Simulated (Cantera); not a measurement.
Mixture: C₂H₄ : O₂ : N₂ = 1 : 5.77 : 25.4 (molar parts), at 3.20 bar, adiabatic and at constant volume. Ignition delay is the time to a rise of 400 K.

Model: GRI-Mech 3.0 (53 species, 325 reactions), integrated in Cantera. GRI-Mech 3.0 was tuned for natural gas; its chemistry of ethylene as a main component is partial and can be far from experiment.

**Question.** What does this change do: 0.052 parts H2 added?

**Answer.** 
| quantity | before | after |
|---|---|---|
| delay at 1200 K | 0.570 ms | 0.311 ms |
| delay at 1400 K | 27.6 µs | 23.3 µs |
| delay at 1600 K | 10.1 µs | 9.47 µs |
| delay at 1800 K | 5.31 µs | 5.13 µs |
| delay at 2000 K | 3.20 µs | 3.12 µs |
| apparent activation energy between 1800 and 2000 K | 76 kJ/mol | 74 kJ/mol |

**Question.** What does this change do: pressure from 3.20 bar to 1.00 bar?

**Answer.** 
```
quantity                                               before      after
--------------------------------------------------  ---------  ---------
delay at 1200 K                                      0.570 ms   0.361 ms
delay at 1400 K                                       27.6 µs    67.8 µs
delay at 1600 K                                       10.1 µs    29.5 µs
delay at 1800 K                                       5.31 µs    16.2 µs
delay at 2000 K                                       3.20 µs    9.87 µs
apparent activation energy between 1800 and 2000 K  76 kJ/mol  74 kJ/mol
```
